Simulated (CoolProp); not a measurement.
A single-stage vapour-compression cycle with the fluid: evaporating at 210.15 K (dew point), condensing at 243.15 K (bubble point), superheat 10 K, subcooling 5 K, compressor efficiency 0.65, no pressure losses. The same conditions are run with several fluids, on thermodynamics alone (safety and materials aside).

Values from CoolProp's reference Helmholtz-energy equation of state of each fluid (R410A: Lemmon 2003; dimethyl ether: Wu 2011; R407C: Lemmon 2003; CHF3 (R23): Penoncello 2003; propane: Lemmon 2009; R1234yf: Lemmon 2022). Blends and air are pseudo-pure fits.

```
fluid           cooling COP  pressure ratio  discharge temperature (K)  refrigerating effect (kJ/kg)  volumetric capacity (kJ/m³)
--------------  -----------  --------------  -------------------------  ----------------------------  ---------------------------
R410A                  3.64            5.01                      313.0                           251                          551
dimethyl ether         3.72            5.98                      312.6                           458                          156
R407C                  2.94            8.19                      322.5                           229                          249
CHF3 (R23)             3.51            3.71                      305.4                           193                         2150
propane                3.75            4.62                      293.4                           398                          354
R1234yf                3.77            5.65                      279.3                           172                          190
```
